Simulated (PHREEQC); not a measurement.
0.5 mol of Matlockite (PbClF) is brought to equilibrium with 1 kg of water, at 20 °C under several pressures of CO2. Oxygen is held at 0.21 atm. The run lets Matlockite, PbF2, Litharge, Cerrusite, Hydrocerrusite, Cotunnite, Laurionite precipitate or redissolve, and no other solid.

Computed with PHREEQC (ion-association model, wateq4f.dat).

Question: Predict pH at log pCO2 (atm) = -5, -1.

Answer: 
| log pCO2 (atm) | pH |
|---|---|
| -5 | 5.60 |
| -1 | 4.45 |

Species that the database lacks are ignored.
